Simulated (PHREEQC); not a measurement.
Part of a PHREEQC output (Pitzer model, pitzer.dat) (species under 1e-09 mol/kgw left out):

```
Initial solution 1.

-----------------------------Solution composition------------------------------

	Elements           Molality       Moles

	Ba                5.400e-04   5.400e-04
	C(4)              1.018e-03   1.018e-03  Equilibrium with CO2(g)

----------------------------Description of solution----------------------------

                                       pH  =   8.484      Charge balance
                                       pe  =   4.000
    Specific Conductance (µS/cm,  66°C)  = 246
                        Density (g/cm³)  =   0.98011
                               Volume (L)  =   1.02043
                        Activity of water  =   1.000
                 Ionic strength (mol/kgw)  =   1.645e-03
                       Mass of water (kg)  =   1.000e+00
                 Total alkalinity (eq/kg)  =   1.080e-03
                       Total CO2 (mol/kg)  =   1.018e-03
                       Temperature (°C)  =  66.00
                  Electrical balance (eq)  =   1.285e-12
 Percent error, 100*(Cat-|An|)/(Cat+|An|)  =   0.00
                               Iterations  =   8
                         Gamma iterations  =   3
                      Osmotic coefficient  =   0.96623
                         Density of water  =   0.98000
                                  Total H  = 1.110135e+02
                                  Total O  = 5.550931e+01

----------------------------Distribution of species----------------------------

                                                    MacInnes  MacInnes
                                MacInnes       Log       Log       Log    mole V
   Species          Molality    Activity  Molality  Activity     Gamma  cm³/mol

   OH-             4.236e-05   4.032e-05    -4.373    -4.394    -0.021     -4.10
   H+              3.454e-09   3.280e-09    -8.462    -8.484    -0.022      0.00
   H2O             5.551e+01   1.000e+00     1.744    -0.000     0.000     18.38
Ba            5.400e-04
   Ba+2            5.400e-04   4.427e-04    -3.268    -3.354    -0.086    -11.48
C(4)          1.018e-03
   HCO3-           9.871e-04   9.382e-04    -3.006    -3.028    -0.022     25.83
   CO3-2           2.527e-05   2.057e-05    -4.597    -4.687    -0.089     -3.57
   CO2             5.991e-06   5.991e-06    -5.222    -5.222    -0.000     36.53

------------------------------Saturation indices-------------------------------

  Phase               SI** log IAP   log K(339 K,   1 atm)

  CO2(g)           -3.40     -5.22   -1.82  CO2	 Pressure   0.0 atm, phi 1.000
  H2O(g)           -0.59     -0.00    0.59  H2O

**For a gas, SI = log10(fugacity). Fugacity = pressure * phi / 1 atm.
  For ideal gases, phi = 1.
```

Problem. What share of the C does its main species hold, and what mean charge does dissolved C carry?

Solution. HCO3- holds 97 % of the C; over all its species the charge per C is -1.02.

No solid was allowed to form. Away from 25 °C the constants follow the database's enthalpies or fits; those with neither stay at their 25 °C values. Rows of some solids may be left out of the saturation table. The pe isn't typed and stays at its default of 4, so the indices of metals, sulfur and redox gases mean little. Solids whose constants lack an enthalpy keep their 25 °C log K in the table.
